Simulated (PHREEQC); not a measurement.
Part of a PHREEQC output (ion-association model, phreeqc.dat) (species under 1e-09 mol/kgw left out):

```
Initial solution 1.

-----------------------------Solution composition------------------------------

	Elements           Molality       Moles

	Br                6.600e-05   6.600e-05
	Na                6.327e-02   6.327e-02
	P                 5.200e-03   5.200e-03
	S(6)              2.900e-02   2.900e-02

----------------------------Description of solution----------------------------

                                       pH  =   4.831      Charge balance
                                       pe  =   4.000
    Specific Conductance (µS/cm,  29°C)  = 6210
                        Density (g/cm³)  =   1.00009
                               Volume (L)  =   1.00466
                        Activity of water  =   0.998
                 Ionic strength (mol/kgw)  =   8.611e-02
                       Mass of water (kg)  =   1.000e+00
                 Total alkalinity (eq/kg)  =  -4.070e-16
                       Temperature (°C)  =  29.00
                  Electrical balance (eq)  =   2.817e-15
 Percent error, 100*(Cat-|An|)/(Cat+|An|)  =   0.00
                               Iterations  =   9
                                  Total H  = 1.110228e+02
                                  Total O  = 5.564302e+01

----------------------------Distribution of species----------------------------

                                               Log       Log       Log    mole V
   Species          Molality    Activity  Molality  Activity     Gamma  cm³/mol

   H+              1.777e-05   1.476e-05    -4.750    -4.831    -0.081      0.00
   OH-             1.196e-09   9.230e-10    -8.922    -9.035    -0.113     -3.63
   H2O             5.551e+01   9.984e-01     1.744    -0.001     0.000     18.09
Br            6.600e-05
   Br-             6.600e-05   5.043e-05    -4.180    -4.297    -0.117     24.97
Na            6.327e-02
   Na+             6.016e-02   4.768e-02    -1.221    -1.322    -0.101     -0.93
   NaSO4-          3.099e-03   2.467e-03    -2.509    -2.608    -0.099     15.98
   NaHPO4-         2.056e-06   1.637e-06    -5.687    -5.786    -0.099     39.95
P             5.200e-03
   H2PO4-          5.144e-03   4.095e-03    -2.289    -2.388    -0.099     33.47
   HPO4-2          4.490e-05   1.761e-05    -4.348    -4.754    -0.407      7.59
   H3PO4           9.146e-06   9.329e-06    -5.039    -5.030     0.009     47.61
   NaHPO4-         2.056e-06   1.637e-06    -5.687    -5.786    -0.099     39.95
S(6)          2.900e-02
   SO4-2           2.588e-02   1.007e-02    -1.587    -1.997    -0.410     15.99
   NaSO4-          3.099e-03   2.467e-03    -2.509    -2.608    -0.099     15.98
   HSO4-           2.003e-05   1.579e-05    -4.698    -4.802    -0.103     40.77

------------------------------Saturation indices-------------------------------

  Phase               SI** log IAP   log K(302 K,   1 atm)

  H2(g)           -17.72    -20.83   -3.11  H2
  H2O(g)           -1.40     -0.00    1.40  H2O
  O2(g)           -46.53    -49.45   -2.92  O2

**For a gas, SI = log10(fugacity). Fugacity = pressure * phi / 1 atm.
  For ideal gases, phi = 1.
```

Question: What share of the Na does its main species hold, and what mean charge does dissolved Na carry?

Answer: Na+ holds 95 % of the Na; over all its species the charge per Na is 0.90.

Precipitation was switched off in this run. Rows of some solids may be left out of the saturation table. The pe isn't typed and stays at its default of 4, so the indices of metals, sulfur and redox gases mean little.
